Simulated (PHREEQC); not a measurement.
PHREEQC input (Pitzer model, pitzer.dat):

```
SOLUTION 1
  temp 20
  units mol/kgw
  pH 7 charge
  S(6) 0.07
  Cl 0.00097
  Li 0.00097
  Mn 0.023
END
```

Output:

```
Initial solution 1.

-----------------------------Solution composition------------------------------

	Elements           Molality       Moles

	Cl                9.700e-04   9.700e-04
	Li                9.700e-04   9.700e-04
	Mn                2.300e-02   2.300e-02
	S(6)              7.000e-02   7.000e-02

----------------------------Description of solution----------------------------

                                       pH  =   1.362      Charge balance
                                       pe  =   4.000
    Specific Conductance (µS/cm,  20°C)  = 20174
                        Density (g/cm³)  =   1.00470
                               Volume (L)  =   1.00340
                        Activity of water  =   0.998
                 Ionic strength (mol/kgw)  =   1.606e-01
                       Mass of water (kg)  =   1.000e+00
                 Total alkalinity (eq/kg)  =  -9.400e-02
                       Temperature (°C)  =  20.00
                  Electrical balance (eq)  =  -5.237e-11
 Percent error, 100*(Cat-|An|)/(Cat+|An|)  =  -0.00
                               Iterations  =  16
                         Gamma iterations  =   4
                      Osmotic coefficient  =   0.80214
                         Density of water  =   0.99820
                                  Total H  = 1.111064e+02
                                  Total O  = 5.578622e+01

----------------------------Distribution of species----------------------------

                                                    MacInnes  MacInnes
                                MacInnes       Log       Log       Log    mole V
   Species          Molality    Activity  Molality  Activity     Gamma  cm³/mol

   H+              5.729e-02   4.347e-02    -1.242    -1.362    -0.120      0.00
   OH-             2.369e-13   1.571e-13   -12.625   -12.804    -0.178     -3.82
   H2O             5.551e+01   9.978e-01     1.744    -0.001     0.000     18.05
Cl            9.700e-04
   Cl-             9.700e-04   7.118e-04    -3.013    -3.148    -0.134     18.24
Li            9.700e-04
   Li+             9.700e-04   7.490e-04    -3.013    -3.126    -0.112     -0.94
Mn            2.300e-02
   Mn+2            2.300e-02   5.658e-03    -1.638    -2.247    -0.609    -17.85
S(6)          7.000e-02
   HSO4-           3.671e-02   2.591e-02    -1.435    -1.586    -0.151     40.23
   SO4-2           3.329e-02   7.181e-03    -1.478    -2.144    -0.666     15.61

------------------------------Saturation indices-------------------------------

  Phase               SI** log IAP   log K(293 K,   1 atm)

  H2O(g)           -1.63     -0.00    1.63  H2O

**For a gas, SI = log10(fugacity). Fugacity = pressure * phi / 1 atm.
  For ideal gases, phi = 1.
```

This is a speciation only: nothing precipitates in the calculation. Complexes and solids missing from the database can't appear. Rows of some solids may be left out of the saturation table. The pe isn't typed and stays at its default of 4, so the indices of metals, sulfur and redox gases mean little.
